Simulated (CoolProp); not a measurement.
The fluid at 293.15 K and 3.02 MPa is throttled through a valve to 1.24 MPa with no heat exchange. The same conditions are run with several fluids, on thermodynamics alone (safety and materials aside).

Values from CoolProp's reference Helmholtz-energy equation of state of each fluid (acetone: Lemmon 2006; R114: Platzer 1990; isobutene: Lemmon 2005; R125: Lemmon 2005; benzene: Thol 2012). The equations of Platzer and Polt are older, rougher fits.

| fluid | temperature change (K) | final density (kg/m³) |
|---|---|---|
| acetone | +0.6 | 791 |
| R114 | +0.5 | 1470 |
| isobutene | +0.5 | (withheld) |
| R125 | (withheld) | (withheld) |
| benzene | (withheld) | 879 |

Task: Some entries are withheld; supply them.

Result: 
- isobutene, final density (kg/m³): 596
- R125, temperature change (K): -0.4
- R125, final density (kg/m³): 1220
- benzene, temperature change (K): +0.8
